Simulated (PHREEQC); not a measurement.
A solution holds 48 mmol/kgw Na2HAsO4, at 25 °C. It is in equilibrium with CO2 at log p = -3.4 (atm). Otherwise closed; pH follows from the charge balance.

The numbers come from PHREEQC with the ion-association model, wateq4f.dat.

Each row changes one thing in this solution. This is a speciation only: nothing precipitates in the calculation.

```
case                                              pH  ionic strength (mol/kgw)  HCO3- (mol/kgw)  NaHCO3 (mol/kgw)  CO3-2 (mol/kgw)  NaCO3- (mol/kgw)  SI of Nahcolite (NaHCO3)  SI of Natron (Na2CO3:10H2O)
----------------------------------------------  ----  ------------------------  ---------------  ----------------  ---------------  ----------------  ------------------------  ---------------------------
as made                                         8.26                     0.142          0.00143           4.35e-5          2.69e-5           1.65e-5                     -3.55                        -6.00
diluted 10-fold with water                      7.90                    0.0139         0.000534           2.28e-6          2.79e-6           3.15e-7                     -4.84                        -8.58
diluted 5-fold with water                       8.02                    0.0280              ___           5.78e-6          5.67e-6           1.10e-6                     -4.44                        -7.77
Na2HAsO4 replaced by NaBr at the same molality  5.60                    0.0480          2.88e-6           5.28e-8         9.37e-11               ___                     -6.47                       -11.85
temperature from 25 to 35 °C                    8.27                     0.143          0.00125           3.79e-5          2.92e-5           2.87e-5                     -3.70                        -6.35
temperature from 25 to 70 °C                    8.28                     0.143         0.000702               ___              ___               ___                     -4.24                        -7.64
```

Question: Fill in the missing entries.

Answer: 
- diluted 5-fold with water, HCO3- (mol/kgw): 0.000734
- Na2HAsO4 replaced by NaBr at the same molality, NaCO3- (mol/kgw): 3.97e-11
- temperature from 25 to 70 °C, NaHCO3 (mol/kgw): 2.04e-5
- temperature from 25 to 70 °C, CO3-2 (mol/kgw): 2.35e-5
- temperature from 25 to 70 °C, NaCO3- (mol/kgw): 9.43e-5

Species that the database lacks are ignored. Away from 25 °C the constants follow the database's enthalpies or fits; those with neither stay at their 25 °C values.
